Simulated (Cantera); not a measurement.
A Cantera script and what it prints.

```python
import numpy as np
import cantera as ct

gas_names = [...]  # 93 gases of nasa_gas.yaml made of C, H, N, Ti
cond_names = """
    C(gr) C6H6(L) C7H8(L) C8H18(L),n-octa Ti(a) Ti(b) Ti(L) TiC(s) TiC(L) TiN(s) TiN(L)
""".split()


# ... load() reads the species with a 1 bar reference pressure and builds the phases ...
atoms = {
    'Ti(NMe2)4': {'Ti': 1, 'C': 8, 'H': 24, 'N': 4},
    'H2': {'H': 2},
}
top_T = {'C(gr)': 4500}  # K; cautious upper limits of use, not melting points


# ... equilibrate(T, P, feed) seeds the gas with the atoms and calls Mixture.equilibrate('TP', solver="vcs", rtol=1e-11, max_steps=5000) ...
results = []
feed = {'Ti(NMe2)4': 1, 'H2': 3.9}  # mol
P = 13332.2  # Pa
for T in [1050, 1150, 1250, 1350, 1450, 1550, 1650, 1750, 1850, 1950]:
    mix = equilibrate(T, P, feed)
    results.append((T, P, feed, dict(zip(mix.species_names, mix.species_moles))))
    x = sorted(zip(gas.X, gas.species_names), reverse=True)
    print(f"T = {T:g} K  P = {P:g} Pa  gas = {mix.phase_moles(0):.4g} mol")
    print("   x: " + "  ".join(f"{s} {v:.3e}" for v, s in x if v > 1e-05))
    print("   condensed (mol): " + ("  ".join(f"{mix.phase(i).name} {mix.phase_moles(i):.4g}"
          for i in range(1, mix.n_phases) if mix.phase_moles(i) > 1e-12) or "none"))
```

Result:

```
T = 1050 K  P = 13332.2 Pa  gas = 17.29 mol
   x: H2 9.070e-01  N2 8.674e-02  CH4 6.279e-03  NH3 1.439e-05
   condensed (mol): C(gr) 7.891  TiN(s) 1
T = 1150 K  P = 13332.2 Pa  gas = 17.35 mol
   x: H2 9.110e-01  N2 8.642e-02  CH4 2.589e-03  HCN 1.173e-05
   condensed (mol): C(gr) 7.955  TiN(s) 1
T = 1250 K  P = 13332.2 Pa  gas = 17.38 mol
   x: H2 9.124e-01  N2 8.629e-02  CH4 1.220e-03  HCN 3.558e-05
   condensed (mol): C(gr) 7.978  TiN(s) 1
T = 1350 K  P = 13332.2 Pa  gas = 17.39 mol
   x: H2 9.130e-01  N2 8.621e-02  CH4 6.407e-04  HCN 9.141e-05
   condensed (mol): C(gr) 7.987  TiN(s) 1
T = 1450 K  P = 13332.2 Pa  gas = 17.39 mol
   x: H2 9.133e-01  N2 8.613e-02  CH4 3.672e-04  HCN 2.058e-04  H 2.475e-05
   condensed (mol): C(gr) 7.99  TiN(s) 1
T = 1550 K  P = 13332.2 Pa  gas = 17.9 mol
   x: H2 8.877e-01  N2 1.115e-01  HCN 4.678e-04  CH4 2.136e-04  H 8.127e-05  C2H2,acetylene 1.424e-05
   condensed (mol): C(gr) 6.987  TiC(s) 1
T = 1650 K  P = 13332.2 Pa  gas = 17.9 mol
   x: H2 8.874e-01  N2 1.113e-01  HCN 8.682e-04  H 2.344e-04  CH4 1.395e-04  C2H2,acetylene 4.048e-05  HNC 2.280e-05
   condensed (mol): C(gr) 6.98  TiC(s) 1
T = 1750 K  P = 13332.2 Pa  gas = 17.9 mol
   x: H2 8.867e-01  N2 1.109e-01  HCN 1.499e-03  H 5.998e-04  C2H2,acetylene 1.019e-04  CH4 9.573e-05  HNC 5.066e-05
   condensed (mol): C(gr) 6.967  TiC(s) 1
T = 1850 K  P = 13332.2 Pa  gas = 17.91 mol
   x: H2 8.854e-01  N2 1.104e-01  HCN 2.433e-03  H 1.388e-03  C2H2,acetylene 2.316e-04  HNC 1.030e-04  CH4 6.842e-05
   condensed (mol): C(gr) 6.945  TiC(s) 1
T = 1950 K  P = 13332.2 Pa  gas = 17.93 mol
   x: H2 8.830e-01  N2 1.096e-01  HCN 3.748e-03  H 2.950e-03  C2H2,acetylene 4.826e-04  HNC 1.941e-04  CH4 5.057e-05
   condensed (mol): C(gr) 6.911  TiC(s) 1
```

Method: chemical equilibrium by Gibbs-energy minimisation in Cantera with the NASA 1993 tables (ideal gas, pure condensed phases). The feed counts by its element totals alone. TiN, TiC: taken at fixed stoichiometry. Condensed phases not in the tables: solid solutions among these carbides, nitrides and lower oxides.
